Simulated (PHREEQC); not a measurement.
PHREEQC input (ion-association model, phreeqc.dat):

```
SOLUTION 1
  temp 70
  units mol/kgw
  pH 7 charge
  Cl 0.06858
  Ca 0.0072
  Cu(2) 0.00059
END
```

Output:

```
Initial solution 1.

-----------------------------Solution composition------------------------------

	Elements           Molality       Moles

	Ca                7.200e-03   7.200e-03
	Cl                6.858e-02   6.858e-02
	Cu(2)             5.900e-04   5.900e-04

----------------------------Description of solution----------------------------

                                       pH  =   1.360      Charge balance
                                       pe  =   4.000
    Specific Conductance (µS/cm,  70°C)  = 45225
                        Density (g/cm³)  =   0.97945
                               Volume (L)  =   1.02385
                        Activity of water  =   0.998
                 Ionic strength (mol/kgw)  =   7.596e-02
                       Mass of water (kg)  =   1.000e+00
                 Total alkalinity (eq/kg)  =  -5.300e-02
                       Temperature (°C)  =  70.00
                  Electrical balance (eq)  =  -9.147e-19
 Percent error, 100*(Cat-|An|)/(Cat+|An|)  =  -0.00
                               Iterations  =   9
                                  Total H  = 1.110654e+02
                                  Total O  = 5.550622e+01

----------------------------Distribution of species----------------------------

                                               Log       Log       Log    mole V
   Species          Molality    Activity  Molality  Activity     Gamma  cm³/mol

   H+              5.300e-02   4.369e-02    -1.276    -1.360    -0.084      0.00
   OH-             4.821e-12   3.690e-12   -11.317   -11.433    -0.116     -3.81
   H2O             5.551e+01   9.978e-01     1.744    -0.001     0.000     18.43
Ca            7.200e-03
   Ca+2            7.200e-03   2.815e-03    -2.143    -2.551    -0.408    -17.67
   CaOH+           1.368e-14   1.067e-14   -13.864   -13.972    -0.108     (0)
Cl            6.858e-02
   Cl-             6.837e-02   5.261e-02    -1.165    -1.279    -0.114     18.10
   CuCl+           1.947e-04   1.503e-04    -3.711    -3.823    -0.112     -6.02
   CuCl2           6.370e-06   6.482e-06    -5.196    -5.188     0.008     62.72
   CuCl3-          3.133e-09   2.419e-09    -8.504    -8.616    -0.112     (0)
   CuCl4-2         4.153e-12   1.577e-12   -11.382   -11.802    -0.420     (0)
Cu(2)         5.900e-04
   Cu+2            3.890e-04   1.565e-04    -3.410    -3.805    -0.395    -26.97
   CuCl+           1.947e-04   1.503e-04    -3.711    -3.823    -0.112     -6.02
   CuCl2           6.370e-06   6.482e-06    -5.196    -5.188     0.008     62.72
   CuCl3-          3.133e-09   2.419e-09    -8.504    -8.616    -0.112     (0)
   CuOH+           4.628e-11   3.574e-11   -10.335   -10.447    -0.112     (0)
   CuCl4-2         4.153e-12   1.577e-12   -11.382   -11.802    -0.420     (0)
   Cu2(OH)2+2      7.324e-14   2.712e-14   -13.135   -13.567    -0.431     (0)
   Cu(OH)2         1.676e-15   1.705e-15   -14.776   -14.768     0.008     (0)
   Cu(OH)3-        3.008e-27   2.346e-27   -26.522   -26.630    -0.108     (0)
   Cu(OH)4-2       2.887e-38   1.069e-38   -37.539   -37.971    -0.431     (0)
H(0)          1.800e-14
   H2              8.998e-15   9.157e-15   -14.046   -14.038     0.008     28.58
O(0)          0.000e+00
   O2              0.000e+00   0.000e+00   -51.695   -51.687     0.008     32.79

------------------------------Saturation indices-------------------------------

  Phase               SI** log IAP   log K(343 K,   1 atm)

  H2(g)           -10.90    -14.04   -3.14  H2
  H2O(g)           -0.52     -0.00    0.51  H2O
  O2(g)           -48.60    -51.69   -3.09  O2

**For a gas, SI = log10(fugacity). Fugacity = pressure * phi / 1 atm.
  For ideal gases, phi = 1.
```

This is a speciation only: nothing precipitates in the calculation. Complexes and solids missing from the database can't appear. At this temperature some constants are extrapolated from 25 °C, and those without enthalpy data are left unchanged. Rows of some solids may be left out of the saturation table. The pe isn't typed and stays at its default of 4, so the indices of metals, sulfur and redox gases mean little. Solids whose constants lack an enthalpy keep their 25 °C log K in the table.
